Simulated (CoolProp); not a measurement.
A single-stage vapour-compression cycle with the fluid: evaporating at 219.15 K (dew point), condensing at 267.15 K (bubble point), superheat 0 K, subcooling 0 K, compressor efficiency 0.85, no pressure losses. The same conditions are run with several fluids, on thermodynamics alone (safety and materials aside).

Model: reference Helmholtz-energy equation of state of each fluid (R142b: Lemmon 2006; C3F8 (R218): Lemmon 2006; R227EA: Lemmon 2016; R410A: Lemmon 2003; carbonyl sulfide: Lemmon 2006; R1234ze(E): Thol 2016), in CoolProp. Blends and air are pseudo-pure fits.

```csv
fluid,cooling COP,pressure ratio,discharge temperature (K),refrigerating effect (kJ/kg),volumetric capacity (kJ/m³)
R142b,3.29,10.9,298.1,?,?
C3F8 (R218),2.73,7.85,267.2,63.5,292
R227EA,3.01,11.0,?,96.2,128
R410A,?,7.44,313.1,207,760
carbonyl sulfide,3.21,6.41,?,253,723
R1234ze(E),3.18,10.5,283.5,154,160
```

**Question.** Some entries are withheld; supply them.

**Answer.** 
- R142b, refrigerating effect (kJ/kg): 190
- R142b, volumetric capacity (kJ/m³): 111
- R227EA, discharge temperature (K): 268.3
- R410A, cooling COP: 3.14
- carbonyl sulfide, discharge temperature (K): 341.4

The compression ends wet for: C3F8 (R218).
